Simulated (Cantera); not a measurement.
Input: 1 mol Ti, 0.29 mol C3H8, 32 mol N2, equilibrated at 0.133 bar.

These are equilibrium values from Cantera (NASA tables, ideal gas, pure condensed phases), not measurements of a reactor. Candidate condensed phases: C, C6H6, C7H8, C8H18, Ti, TiC, TiN; 93 gas species. TiN: taken at fixed stoichiometry. Kinetics and transport are ignored. All values below are at 1025 K.

Base state: N2 0.964, H2 0.0355, CH4 1.23e-5 (mole fractions); condensed: C(graphite) + TiN(s).

### Question
What changes in the equilibrium state with this change: C3H8 from 0.29 to 2.8 mol?

### Answer
| species | before | after |
|---|---|---|
| N2 | 0.964 | 0.738 |
| H2 | 0.0355 | 0.261 |
| CH4 | 1.23e-5 | 0.000668 |
| C(graphite), mol | 0.870 | 8.37 |
| TiN(s), mol | 1.00 | 1.00 |
